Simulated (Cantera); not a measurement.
A Cantera script and what it prints.

```python
import numpy as np
import cantera as ct

gas_names = """
    N NbO2 NO
""".split()
cond_names = """
    NbO(s) NbO(L)
""".split()


def load(file, names, dense=False):
    # The tables refer to 1 bar. Condensed volumes are neglected.
    table = {s.name: s for s in ct.Species.list_from_file(file)}
    out = []
    for n in names:
        d = dict(table[n].input_data)
        d["thermo"] = dict(d["thermo"], **{"reference-pressure": 1e5})
        if dense:
            d["equation-of-state"] = {"model": "constant-volume", "density": "1e6 g/cm^3"}
        out.append(ct.Species.from_dict(d))
    return out


species = {s.name: s for s in load("nasa_gas.yaml", gas_names) + load("nasa_condensed.yaml", cond_names)}
# Each term lists the table entries of one substance; the one whose range holds T is used.
reactions = {
    'N(g) + NbO2(g) = NbO + NO(g)':
        [(-1, ['N']), (-1, ['NbO2']), (1, ['NbO(s)', 'NbO(L)']), (1, ['NO'])],
}


def pick(names, T):
    return next(species[n] for n in names if species[n].thermo.min_temp <= T <= species[n].thermo.max_temp)


results = []
for label, terms in reactions.items():
    print(label)
    print("     T/K   dH/kJ  dS/(J/K)   dG/kJ   log10 K")
    for T in [448, 648, 848, 1048, 1248, 1448, 1648, 1848, 2048, 2248, 2448]:
        used = [(nu, pick(names, T)) for nu, names in terms]
        dH = sum(nu * s.thermo.h(T) for nu, s in used) / 1e6
        dS = sum(nu * s.thermo.s(T) for nu, s in used) / 1e3
        dG = dH - T * dS / 1e3
        logK = -dG * 1e6 / (ct.gas_constant * T * np.log(10))
        results.append((label, T, dH, dS, dG, logK, [s.name for _, s in used]))
        print(f"{T:8g} {dH:8.1f} {dS:8.1f} {dG:8.1f} {logK:8.2f}")
```

It prints:

```
N(g) + NbO2(g) = NbO + NO(g)
     T/K   dH/kJ  dS/(J/K)   dG/kJ   log10 K
     448   -600.2   -167.1   -525.4    61.25
     648   -599.1   -165.1   -492.2    39.67
     848   -597.8   -163.4   -459.3    28.29
    1048   -596.1   -161.6   -426.8    21.27
    1248   -594.0   -159.7   -394.7    16.52
    1448   -591.5   -157.9   -362.9    13.09
    1648   -588.6   -156.0   -331.5    10.51
    1848   -585.3   -154.1   -300.5     8.49
    2048   -581.6   -152.2   -269.9     6.88
    2248   -492.2   -111.7   -241.1     5.60
    2448   -488.0   -109.9   -218.9     4.67
```

Cantera with NASA thermochemical tables; ideal gases at 1 bar, condensed phases pure. NbO: taken at fixed stoichiometry. Condensed species are held in their standard states even where they would react or evaporate.
